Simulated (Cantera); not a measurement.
Feed: 1 mol C2H5OH, 0.034 mol H2O, 0.23 mol N2, held at 1152 °C and 593 Torr.

Equilibrium computed with Cantera from the NASA thermochemical tables; the gas is ideal and each condensed phase is pure. Candidate condensed phases: C, C6H6, C7H8, C8H18, H2O; 136 gas species. Equilibrium is a limit: real reactors are often held back by kinetics, nucleation or transport.

Base state: H2 0.704, CO 0.241, N2 0.0536, CH4 0.00147, H2O 0.000406, HCN 0.000118, CO2 6.10e-5 (mole fractions); condensed: C(graphite).

**Question.** What changes in the equilibrium state with this change: C2H5OH replaced by toluene?

**Answer.** 
```tsv
species	before	after
H2	0.704	0.936
N2	0.0536	0.0536
CO	0.241	0.00791
CH4	0.00147	0.00261
CO2	6.10e-5	6.61e-8
H2O	0.000406	1.78e-5
C(graphite), mol	0.961	6.95
```
